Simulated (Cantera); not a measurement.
Charge: 1 mol Ti(NMe2)4, 0.66 mol CH4, 8.5 mol H2, equilibrated at 1875 °C and 100 Pa.

Equilibrium computed with Cantera from the NASA thermochemical tables; the gas is ideal and each condensed phase is pure. Candidate condensed phases: C, C6H6, C7H8, C8H18, Ti, TiC, TiN; 93 gas species. The feed counts by its element totals alone. TiC: taken at fixed stoichiometry. The numbers say what is thermodynamically allowed, not how fast it happens.

Base state: H2 0.798, H 0.118, N2 0.0757, HCN 0.00623, C2H2 (acetylene) 0.00153, HNC 0.000455, CN 2.96e-5, Ti 1.09e-5 (mole fractions); condensed: C(graphite) + TiC(s).

Q: What changes in the equilibrium state with this change: pressure from 100 Pa to 100000 Pa?

A: 
```
species            before     after
----------------  -------  --------
H2                  0.798     0.907
N2                 0.0757    0.0801
HCN               0.00623   0.00683
H                   0.118   0.00397
Ti                1.09e-5   1.09e-8
CH4               1.88e-7  0.000242
CH3               5.36e-7   2.05e-5
C(graphite), mol     7.41      7.40
TiC(s), mol         1.000      1.00
```

Q: What changes in the equilibrium state with this change: Ti(NMe2)4 replaced by TiCl4?

A: 
| species | before | after |
|---|---|---|
| H2 | 0.798 | 0.606 |
| HCl | 0 | 0.236 |
| H | 0.118 | 0.103 |
| N2 | 0.0757 | 0 |
| Cl | 0 | 0.0292 |
| TiCl2 | 0 | 0.0196 |
| HCN | 0.00623 | 0 |
| TiCl | 0 | 0.00449 |
| TiCl3 | 0 | 0.00230 |
| C(graphite), mol | 7.41 | 0 |
| TiC(s), mol | 1.000 | 0.660 |
The tables' values for TiCl2 are old estimates; treat these amounts as uncertain. Further candidate phases: TiCl2, TiCl3, TiCl4.
